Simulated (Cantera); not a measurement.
A closed system holds: 1 mol SiH₂Cl₂, 0.2 mol H₂O, a varied amount of H₂, 0.16 mol N₂O, held at 1.00 bar.

Cantera equilibrium calculation (NASA polynomials, part measured and part estimated; ideal gas, pure solids and liquids). Candidate condensed phases: H₂O, NH₄Cl, Si, SiO₂, Si₂N₂O, Si₃N₄; 47 gas species. Mutual solubility and eutectic melting of coexisting phases are not modelled. The tables' values for SiCl₃ are old estimates. The tables hold silica as quartz up to 1696 K and as liquid above; real silica turns to tridymite and cristobalite and melts near 1996 K. Gases not in the tables: Si(OH)₄. Equilibrium is a limit: real reactors are often held back by kinetics, nucleation or transport.

Problem. What condenses at these points (T in K, n(H₂) in mol): (750, 6.4); (1650, 15); (1950, 23); (1800, 4.2); (1800, 15); (750, 80); (1800, 52)?

Solution. 
| T (K) | n(H₂) in mol | condensed phases | Si condensed (%) |
|---|---|---|---|
| 750 | 6.4 | Si + SiO₂ + Si₂N₂O | 43.3 |
| 1650 | 15 | Si + SiO₂ + Si₂N₂O | 51.8 |
| 1950 | 23 | Si | 38.8 |
| 1800 | 4.2 | Si₂N₂O | 31.8 |
| 1800 | 15 | Si + Si₂N₂O | 44.7 |
| 750 | 80 | SiO₂ + Si₂N₂O | 42.0 |
| 1800 | 52 | Si + Si₂N₂O | 59.4 |
